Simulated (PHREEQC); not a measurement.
PHREEQC input (ion-association model, wateq4f.dat):

```
SOLUTION 1
  temp 25
  units mol/kgw
  pH 7 charge
  F 0.08855
  Na 0.00077
  Si 0.00013
  N(-3) 0.00026
  S(6) 0.00024
END
```

Output (species under 1e-08 mol/kgw left out):

```
Initial solution 1.

-----------------------------Solution composition------------------------------

	Elements           Molality       Moles

	F                 8.855e-02   8.855e-02
	N(-3)             2.600e-04   2.600e-04
	Na                7.700e-04   7.700e-04
	S(6)              2.400e-04   2.400e-04
	Si                1.300e-04   1.300e-04

----------------------------Description of solution----------------------------

                                       pH  =   2.162      Charge balance
                                       pe  =   4.000
                        Activity of water  =   0.999
                 Ionic strength (mol/kgw)  =   8.825e-03
                       Mass of water (kg)  =   1.000e+00
                 Total alkalinity (eq/kg)  =  -8.800e-02
                       Temperature (°C)  =  25.00
                  Electrical balance (eq)  =  -9.883e-17
 Percent error, 100*(Cat-|An|)/(Cat+|An|)  =  -0.00
                               Iterations  =  16
                                  Total H  = 1.111010e+02
                                  Total O  = 5.550718e+01

----------------------------Distribution of species----------------------------

                                               Log       Log       Log    mole V
   Species          Molality    Activity  Molality  Activity     Gamma  cm³/mol

   H+              7.509e-03   6.888e-03    -2.124    -2.162    -0.037      0.00
   H2O             5.551e+01   9.985e-01     1.744    -0.001     0.000     18.07
F             8.855e-02
   HF              5.977e-02   5.989e-02    -1.224    -1.223     0.001     (0)
   H2F2            9.327e-03   9.346e-03    -2.030    -2.029     0.001     (0)
   F-              6.405e-03   5.798e-03    -2.194    -2.237    -0.043     (0)
   HF2-            1.472e-03   1.332e-03    -2.832    -2.875    -0.043     (0)
   SiF6-2          1.300e-04   8.870e-05    -3.886    -4.052    -0.166     (0)
   NaF             2.319e-06   2.324e-06    -5.635    -5.634     0.001     (0)
N(-3)         2.600e-04
   NH4+            2.596e-04   2.355e-04    -3.586    -3.628    -0.042     (0)
   NH4SO4-         3.622e-07   3.292e-07    -6.441    -6.483    -0.042     (0)
Na            7.700e-04
   Na+             7.673e-04   6.966e-04    -3.115    -3.157    -0.042     (0)
   NaF             2.319e-06   2.324e-06    -5.635    -5.634     0.001     (0)
   NaSO4-          4.164e-07   3.788e-07    -6.380    -6.422    -0.041     (0)
S(6)          2.400e-04
   SO4-2           1.592e-04   1.085e-04    -3.798    -3.965    -0.166     (0)
   HSO4-           8.005e-05   7.266e-05    -4.097    -4.139    -0.042     (0)
   NaSO4-          4.164e-07   3.788e-07    -6.380    -6.422    -0.041     (0)
   NH4SO4-         3.622e-07   3.292e-07    -6.441    -6.483    -0.042     (0)
Si            1.300e-04
   SiF6-2          1.300e-04   8.870e-05    -3.886    -4.052    -0.166     (0)

------------------------------Saturation indices-------------------------------

  Phase               SI** log IAP   log K(298 K,   1 atm)

  Chalcedony       -8.61    -12.17   -3.55  SiO2
  Cristobalite     -8.58    -12.17   -3.59  SiO2
  H2(g)           -12.32    -15.47   -3.15  H2
  H2O(g)           -1.51     -0.00    1.51  H2O
  Mirabilite       -9.17    -10.28   -1.11  Na2SO4:10H2O
  NH3(g)          -12.48    -10.71    1.77  NH3
  O2(g)           -58.54    -61.43   -2.89  O2
  Quartz           -8.18    -12.17   -3.98  SiO2
  Silicagel        -9.15    -12.17   -3.02  SiO2
  SiO2(a)          -9.45    -12.17   -2.71  SiO2
  Thenardite      -10.10    -10.28   -0.18  Na2SO4

**For a gas, SI = log10(fugacity). Fugacity = pressure * phi / 1 atm.
  For ideal gases, phi = 1.
```

This is a speciation only: nothing precipitates in the calculation. Complexes and solids missing from the database can't appear. wateq4f.dat counts part of the HF as a dimer, H2F2, which phreeqc.dat doesn't know; its constant is uncertain. SiF6-2 is the database's only silicon fluoride. Rows of some solids may be left out of the saturation table. The pe isn't typed and stays at its default of 4, so the indices of metals, sulfur and redox gases mean little.
